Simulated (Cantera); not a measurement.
Input (Python, Cantera) and output of one run.

```python
import numpy as np
import cantera as ct

gas_names = [...]  # 118 gases of nasa_gas.yaml made of C, Cl, F, H
cond_names = """
    C(gr) C6H6(L) C7H8(L) C8H18(L),n-octa
""".split()


# ... load() reads the species with a 1 bar reference pressure and builds the phases ...
atoms = {
    'CCl4': {'C': 1, 'CL': 4},
    'F2': {'F': 2},
    'H2': {'H': 2},
}
top_T = {'C(gr)': 4500}  # K; cautious upper limits of use, not melting points


# ... equilibrate(T, P, feed) seeds the gas with the atoms and calls Mixture.equilibrate('TP', solver="vcs", rtol=1e-11, max_steps=5000) ...
results = []
feed = {'CCl4': 1, 'F2': 0.96, 'H2': 0.17}  # mol
P = 5300  # Pa
for T in [3073, 3123, 3173, 3223, 3273, 3323, 3373, 3423, 3473, 3523]:
    mix = equilibrate(T, P, feed)
    results.append((T, P, feed, dict(zip(mix.species_names, mix.species_moles))))
    x = sorted(zip(gas.X, gas.species_names), reverse=True)
    print(f"T = {T:g} K  P = {P:g} Pa  gas = {mix.phase_moles(0):.4g} mol")
    print("   x: " + "  ".join(f"{s} {v:.3e}" for v, s in x if v > 1e-06))
    print("   condensed (mol): " + ("  ".join(f"{mix.phase(i).name} {mix.phase_moles(i):.4g}"
          for i in range(1, mix.n_phases) if mix.phase_moles(i) > 1e-12) or "none"))
```

Result:

```
T = 3073 K  P = 5300 Pa  gas = 5.958 mol
   x: CL 6.690e-01  F 2.175e-01  HF 5.404e-02  CF 2.917e-02  C3 1.257e-02  CF2 1.067e-02  C 1.884e-03  HCL 1.726e-03  C2 1.296e-03  H 1.275e-03  C5 2.856e-04  CL2 2.029e-04  CLF 1.015e-04  CCL 6.568e-05  C4 5.210e-05  C2H 1.856e-05  CF3 1.302e-05  C2CL2 1.085e-05  C2F2 7.332e-06  C2HF 3.324e-06  C2HCL 3.211e-06  H2 2.231e-06  CCL2 1.937e-06
   condensed (mol): C(gr) 0.5005
T = 3123 K  P = 5300 Pa  gas = 6.038 mol
   x: CL 6.601e-01  F 2.165e-01  HF 5.262e-02  CF 3.198e-02  C3 2.070e-02  CF2 8.383e-03  C 2.942e-03  C2 2.155e-03  HCL 1.820e-03  H 1.813e-03  C5 5.418e-04  CL2 1.681e-04  C4 9.813e-05  CLF 8.441e-05  CCL 8.121e-05  C2H 3.232e-05  C2CL2 1.022e-05  CF3 8.098e-06  C2F2 6.580e-06  C2HF 4.145e-06  C2HCL 4.086e-06  H2 3.380e-06  CCL2 1.867e-06
   condensed (mol): C(gr) 0.3176
T = 3173 K  P = 5300 Pa  gas = 6.158 mol
   x: CL 6.472e-01  F 2.134e-01  HF 5.069e-02  CF 3.461e-02  C3 3.352e-02  CF2 6.507e-03  C 4.529e-03  C2 3.524e-03  H 2.544e-03  HCL 1.899e-03  C5 1.007e-03  C4 1.811e-04  CL2 1.383e-04  CCL 9.906e-05  CLF 6.945e-05  C2H 5.516e-05  C2CL2 9.525e-06  C2F2 5.811e-06  C2HCL 5.114e-06  C2HF 5.072e-06  H2 5.032e-06  CF3 4.969e-06  CCL2 1.777e-06
   condensed (mol): C(gr) 0.01915
T = 3223 K  P = 5300 Pa  gas = 6.195 mol
   x: CL 6.433e-01  F 2.177e-01  HF 4.938e-02  C3 3.449e-02  CF 3.339e-02  C 5.945e-03  CF2 4.706e-03  C2 4.237e-03  H 3.449e-03  HCL 1.958e-03  C5 8.838e-04  C4 1.828e-04  CL2 1.175e-04  CCL 1.051e-04  C2H 6.752e-05  CLF 6.025e-05  H2 7.058e-06  C2CL2 6.814e-06  C2HCL 4.695e-06  C2HF 4.651e-06  C2F2 4.116e-06  CF3 2.960e-06  CCL2 1.503e-06  CH 1.161e-06
   condensed (mol): none
T = 3273 K  P = 5300 Pa  gas = 6.225 mol
   x: CL 6.402e-01  F 2.218e-01  HF 4.788e-02  C3 3.435e-02  CF 3.189e-02  C 7.659e-03  C2 4.961e-03  H 4.612e-03  CF2 3.397e-03  HCL 2.009e-03  C5 7.391e-04  C4 1.769e-04  CCL 1.103e-04  CL2 1.005e-04  C2H 8.004e-05  CLF 5.251e-05  H2 9.705e-06  C2CL2 4.832e-06  C2HCL 4.216e-06  C2HF 4.166e-06  C2F2 2.882e-06  CF3 1.769e-06  CH 1.634e-06  CCL2 1.267e-06
   condensed (mol): none
T = 3323 K  P = 5300 Pa  gas = 6.256 mol
   x: CL 6.370e-01  F 2.255e-01  HF 4.609e-02  C3 3.390e-02  CF 3.035e-02  C 9.761e-03  H 6.074e-03  C2 5.746e-03  CF2 2.460e-03  HCL 2.045e-03  C5 6.121e-04  C4 1.693e-04  CCL 1.151e-04  C2H 9.323e-05  CL2 8.628e-05  CLF 4.587e-05  H2 1.305e-05  C2HCL 3.750e-06  C2HF 3.691e-06  C2CL2 3.439e-06  CH 2.257e-06  C2F2 2.020e-06  CCL2 1.069e-06  CF3 1.065e-06
   condensed (mol): none
T = 3373 K  P = 5300 Pa  gas = 6.29 mol
   x: CL 6.336e-01  F 2.289e-01  HF 4.398e-02  C3 3.314e-02  CF 2.880e-02  C 1.231e-02  H 7.865e-03  C2 6.582e-03  HCL 2.062e-03  CF2 1.789e-03  C5 5.015e-04  C4 1.601e-04  CCL 1.196e-04  C2H 1.065e-04  CL2 7.437e-05  CLF 4.018e-05  H2 1.708e-05  C2HCL 3.294e-06  C2HF 3.228e-06  CH 3.049e-06  C2CL2 2.454e-06  C2F2 1.419e-06
   condensed (mol): none
T = 3423 K  P = 5300 Pa  gas = 6.326 mol
   x: CL 6.300e-01  F 2.321e-01  HF 4.152e-02  C3 3.207e-02  CF 2.726e-02  C 1.537e-02  H 9.996e-03  C2 7.458e-03  HCL 2.054e-03  CF2 1.307e-03  C5 4.061e-04  C4 1.497e-04  CCL 1.235e-04  C2H 1.189e-04  CL2 6.432e-05  CLF 3.529e-05  H2 2.170e-05  CH 4.024e-06  C2HCL 2.851e-06  C2HF 2.782e-06  C2CL2 1.755e-06
   condensed (mol): none
T = 3473 K  P = 5300 Pa  gas = 6.366 mol
   x: CL 6.260e-01  F 2.352e-01  HF 3.874e-02  C3 3.070e-02  CF 2.573e-02  C 1.899e-02  H 1.245e-02  C2 8.354e-03  HCL 2.018e-03  CF2 9.588e-04  C5 3.246e-04  C4 1.380e-04  C2H 1.297e-04  CCL 1.269e-04  CL2 5.578e-05  CLF 3.108e-05  H2 2.666e-05  CH 5.180e-06  C2HCL 2.425e-06  C2HF 2.358e-06  C2CL2 1.255e-06
   condensed (mol): none
T = 3523 K  P = 5300 Pa  gas = 6.41 mol
   x: CL 6.218e-01  F 2.382e-01  HF 3.568e-02  C3 2.905e-02  CF 2.422e-02  C 2.323e-02  H 1.519e-02  C2 9.248e-03  HCL 1.953e-03  CF2 7.064e-04  C5 2.555e-04  C2H 1.378e-04  CCL 1.296e-04  C4 1.254e-04  CL2 4.849e-05  H2 3.162e-05  CLF 2.745e-05  CH 6.496e-06  C2HCL 2.023e-06  C2HF 1.961e-06
   condensed (mol): none
```

Equilibrium computed with Cantera from the NASA thermochemical tables; the gas is ideal and each condensed phase is pure. The tables' values for CCl are old estimates; treat these amounts as uncertain.
